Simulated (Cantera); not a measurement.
Cantera with NASA thermochemical tables; ideal gases at 1 bar, condensed phases pure. Values are per mole of reaction as written; species without (g) are pure solids or liquids, kept so even where they would boil at 1 bar. ZrN: taken at fixed stoichiometry.

2 Zr + 2 NH3(g) = 3 H2(g) + 2 ZrN

```json
[
 {"T (K)": "475", "ΔH° (kJ)": "-630.3", "ΔS° (J/K)": "28.5", "ΔG° (kJ)": "-643.8", "log10 K": "70.80", "condensed phases": "Zr(α), ZrN(s)"},
 {"T (K)": "675", "ΔH° (kJ)": "-622.0", "ΔS° (J/K)": "43.3", "ΔG° (kJ)": "-651.2", "log10 K": "50.39", "condensed phases": "Zr(α), ZrN(s)"},
 {"T (K)": "875", "ΔH° (kJ)": "-615.6", "ΔS° (J/K)": "51.6", "ΔG° (kJ)": "-660.7", "log10 K": "39.44", "condensed phases": "Zr(α), ZrN(s)"},
 {"T (K)": "1075", "ΔH° (kJ)": "[?]", "ΔS° (J/K)": "[?]", "ΔG° (kJ)": "[?]", "log10 K": "[?]", "condensed phases": "Zr(α), ZrN(s)"},
 {"T (K)": "1275", "ΔH° (kJ)": "-614.8", "ΔS° (J/K)": "52.9", "ΔG° (kJ)": "-682.2", "log10 K": "27.95", "condensed phases": "Zr(β), ZrN(s)"},
 {"T (K)": "1475", "ΔH° (kJ)": "-610.6", "ΔS° (J/K)": "55.9", "ΔG° (kJ)": "-693.1", "log10 K": "24.54", "condensed phases": "Zr(β), ZrN(s)"},
 {"T (K)": "1675", "ΔH° (kJ)": "[?]", "ΔS° (J/K)": "[?]", "ΔG° (kJ)": "[?]", "log10 K": "[?]", "condensed phases": "Zr(β), ZrN(s)"},
 {"T (K)": "1875", "ΔH° (kJ)": "-604.2", "ΔS° (J/K)": "59.8", "ΔG° (kJ)": "-716.3", "log10 K": "19.95", "condensed phases": "Zr(β), ZrN(s)"}
]
```

**Question.** Complete the blanks.

**Answer.** 
- 1075, ΔH° (kJ): -611.1
- 1075, ΔS° (J/K): 56.2
- 1075, ΔG° (kJ): -671.5
- 1075, log10 K: 32.63
- 1675, ΔH° (kJ): -607.1
- 1675, ΔS° (J/K): 58.2
- 1675, ΔG° (kJ): -704.5
- 1675, log10 K: 21.97
